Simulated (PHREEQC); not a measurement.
0.22 mol of Pyrite (FeS2) reacts with 1 kg of water holding 0.00083 mol Na2SO4 and 0.029 mol H2SO4 at 25 °C by the database's rate law, with log area -0.2 (m² per mol), exponents 0.67, 0.5 (O2) and -0.11 (H+). Oxygen alone is held at its pressure in air (log pO2 = -0.68). No CO2 enters from the air. No other solid was allowed to form.

Model: ion-association model, phreeqc.dat, run in PHREEQC.

```tsv
time (s)	pH	dissolved Fe (mol/kgw)	dissolved S (mol/kgw)
562500	1.48	1.17e-5	0.0299
1120000	1.48	2.34e-5	0.0299
1690000	1.48	3.52e-5	0.0299
2250000	1.48	4.69e-5	0.0299
2810000	1.48	5.86e-5	0.0299
3380000	1.48	7.03e-5	0.0300
3940000	1.48	8.20e-5	0.0300
4500000	1.48	9.37e-5	0.0300
5060000	1.48	0.000105	0.0300
5620000	1.48	0.000117	0.0301
6190000	1.48	0.000129	0.0301
6750000	1.48	0.000141	0.0301
7310000	1.48	0.000152	0.0301
7880000	1.48	0.000164	0.0302
8440000	1.48	0.000176	0.0302
9000000	1.48	0.000187	0.0302
```
